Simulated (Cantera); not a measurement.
Predominance diagram of Ti at 1252 °C against the partial pressures of O₂ and N₂ (log10, bar). Standard-state values (1 bar) from the NASA 1993 polynomials, evaluated with Cantera. Candidates: Ti(β), TiN(s), TiO(s), TiO₂(rutile), Ti₂O₃(s), Ti₃O₅(s), Ti₄O₇(s). Only these pure phases compete in this equilibrium. TiN, TiO: taken at fixed stoichiometry. Not in the tables: Magnéli phases beyond Ti₄O₇, Ti₂N.

```
log p(N₂) \ log p(O₂)
        columns: -22, -20.7, -19.4, -18.2, -16.9, -15.6, -14.3, -13.1, -11.8, -10.5, -9.2, -7.9, -6.7, -5.4, -4.1, -2.8, -1.6, -0.3, 1
      1  A A A A A B C C C C C C C C C C C C C
   -0.3  A A A A A B C C C C C C C C C C C C C
   -1.6  A A A A D B C C C C C C C C C C C C C
   -2.9  A A A E D B C C C C C C C C C C C C C
   -4.2  A A A E D B C C C C C C C C C C C C C
   -5.5  A A E E D B C C C C C C C C C C C C C
   -6.8  A E E E D B C C C C C C C C C C C C C
   -8.2  F E E E D B C C C C C C C C C C C C C
   -9.5  F E E E D B C C C C C C C C C C C C C
  -10.8  F E E E D B C C C C C C C C C C C C C
  -12.1  F E E E D B C C C C C C C C C C C C C
  -13.4  F E E E D B C C C C C C C C C C C C C
  -14.7  F E E E D B C C C C C C C C C C C C C
    -16  F E E E D B C C C C C C C C C C C C C
```

A: TiN(s); B: Ti₄O₇(s); C: TiO₂(rutile); D: Ti₃O₅(s); E: Ti₂O₃(s); F: TiO(s).
